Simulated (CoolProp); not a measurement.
A single-stage vapour-compression cycle with CF3OCH3 (HFE-143m): evaporating at 291.15 K (dew point), condensing at 351.15 K (bubble point), superheat 8 K, subcooling 0 K, compressor efficiency 0.8, no pressure losses. Each further row changes one setting.

Model: reference Helmholtz-energy equation of state, Akasaka 2012, in CoolProp.

| case | cooling COP | pressure ratio | discharge temperature (K) | refrigerating effect (kJ/kg) | volumetric capacity (kJ/m³) |
|---|---|---|---|---|---|
| as stated | 2.36 | 4.57 | 364.8 | 96.2 | 2050 |
| evaporating temperature 296.15 K | 2.72 | 3.93 | 364.2 | 99.5 | 2460 |
| condensing temperature 346.15 K | 2.77 | 4.11 | 359.4 | 105 | 2240 |
| subcooling 5 K | 2.59 | 4.57 | 364.8 | 106 | 2250 |
| superheat 18 K | 2.46 | 4.57 | 374.0 | 107 | 2160 |
| compressor efficiency 0.7 | 2.07 | 4.57 | 368.8 | 96.2 | 2050 |
